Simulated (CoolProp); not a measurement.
A single-stage vapour-compression cycle with the fluid: evaporating at 262.15 K (dew point), condensing at 305.15 K (bubble point), superheat 5 K, subcooling 2 K, compressor efficiency 0.85, no pressure losses. The same conditions are run with several fluids, on thermodynamics alone (safety and materials aside).

Values from CoolProp's reference Helmholtz-energy equation of state of each fluid (R22: Kamei 1995; hydrogen chloride: Thol 2018; R142b: Lemmon 2006; CH3F (R41): Lemmon 2006; sulfur dioxide: Gao 2016; 1-butene: Lemmon 2005).

| fluid | cooling COP | pressure ratio | discharge temperature (K) | refrigerating effect (kJ/kg) | volumetric capacity (kJ/m³) |
|---|---|---|---|---|---|
| R22 | 4.28 | 3.67 | 338.6 | 168 | 2420 |
| hydrogen chloride | 3.58 | 2.88 | 368.4 | 254 | 9900 |
| R142b | 4.45 | 4.44 | 321.5 | 176 | 775 |
| CH3F (R41) | 3.46 | 3.01 | 352.3 | 257 | 7460 |
| sulfur dioxide | 4.40 | 5.08 | 390.4 | 337 | 967 |
| 1-butene | 4.46 | 4.35 | 319.5 | 312 | 686 |
